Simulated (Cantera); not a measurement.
## Premixed flame

A freely propagating, adiabatic, planar premixed flame of 8.70 % C2H6, 23.4 % O2, 67.9 % N2, unburnt at 623 K and 10.0 bar; multicomponent transport, grid criteria slope 0.08 and curve 0.16, no radiation.

Cantera simulation using GRI-Mech 3.0 (53 species, 325 reactions); the numbers are that mechanism's predictions, not measurements. Burning velocities carry a grid error of a few per cent, more on coarse grids.

```csv
z (mm),T (K),u (m/s),x C2H6,x O2,x H2O,x CH3,x NO,x CH4
-0.104,623,1.16,0.0867,0.233,8.22e-5,<1e-8,<1e-8,2.29e-6
-0.0692,626,1.17,0.0864,0.232,0.000623,<1e-8,<1e-8,2.01e-5
-0.0519,638,1.20,0.0857,0.229,0.00279,<1e-8,5.36e-8,0.000103
-0.0346,722,1.37,0.0826,0.219,0.0143,3.05e-7,4.89e-7,0.000631
-0.0173,1193,2.36,0.0557,0.165,0.0666,0.000233,7.47e-6,0.00369
-0.00865,1653,3.38,0.0209,0.109,0.114,0.00248,2.09e-5,0.00654
0,2078,4.36,0.00120,0.0541,0.156,0.00347,4.32e-5,0.00496
0.00865,2306,4.86,7.57e-6,0.0222,0.177,0.00118,7.85e-5,0.00127
0.0173,2395,5.03,8.81e-8,0.00928,0.184,0.000269,0.000115,0.000218
0.0346,2455,5.13,<1e-8,0.00270,0.186,1.03e-5,0.000158,7.18e-6
0.0692,2504,5.22,<1e-8,0.00106,0.188,5.56e-8,0.000183,3.99e-8
0.138,2542,5.29,<1e-8,0.000492,0.191,<1e-8,0.000198,<1e-8
0.277,2564,5.33,<1e-8,0.000239,0.192,<1e-8,0.000210,<1e-8
```
x: mole fraction of selected species; z is measured from the peak of heat release.

| Item | Value |
|---|---|
| laminar burning velocity | 115 cm/s |
| thermal thickness | 0.0346 mm |
| peak x(CH3) | 0.00394 |
| peak x(CH4) | 0.00683 |
| grid points | 158 |
